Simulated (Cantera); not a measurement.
Feed: 1 mol Ti(NMe2)4, 53 mol H2, equilibrated at 0.0110 bar.

Cantera equilibrium calculation (NASA polynomials, part measured and part estimated; ideal gas, pure solids and liquids). Candidate condensed phases: C, C6H6, C7H8, C8H18, Ti, TiC, TiN; 93 gas species. The feed counts by its element totals alone. TiN, TiC: taken at fixed stoichiometry. Condensed phases not in the tables: solid solutions among these carbides, nitrides and lower oxides. Equilibrium is a limit: real reactors are often held back by kinetics, nucleation or transport.

x: gas mole fraction; n: condensed amount in mol.

```tsv
T (K)	x H2	x N2	x H	x HCN	n C(graphite)	n TiN(s)	n TiC(s)
1000	0.976	0.0226	2.14e-8	(withheld)	7.93	1.00	0
1100	0.977	0.0226	2.44e-7	(withheld)	7.97	1.00	0
1200	0.977	0.0226	1.86e-6	(withheld)	7.99	1.00	0
1300	0.977	0.0225	1.04e-5	(withheld)	7.99	1.00	0
1400	0.970	0.0298	4.57e-5	(withheld)	6.99	0	1.00
1500	0.970	0.0298	0.000165	(withheld)	6.98	0	1.00
1600	0.969	0.0297	0.000510	(withheld)	6.97	0	1.00
1700	0.968	0.0295	0.00138	(withheld)	6.95	0	1.00
1800	0.966	0.0293	0.00336	(withheld)	6.90	0	1.00
1900	0.962	0.0289	0.00742	(withheld)	6.84	0	1.000
2000	0.953	0.0283	0.0151	(withheld)	6.73	0	1.000
```

Problem. What belongs in the gaps?

Solution. 
- 1000, x HCN: 7.70e-7
- 1100, x HCN: 3.30e-6
- 1200, x HCN: 1.11e-5
- 1300, x HCN: 3.07e-5
- 1400, x HCN: 8.44e-5
- 1500, x HCN: 0.000180
- 1600, x HCN: 0.000347
- 1700, x HCN: 0.000619
- 1800, x HCN: 0.00103
- 1900, x HCN: 0.00162
- 2000, x HCN: 0.00242
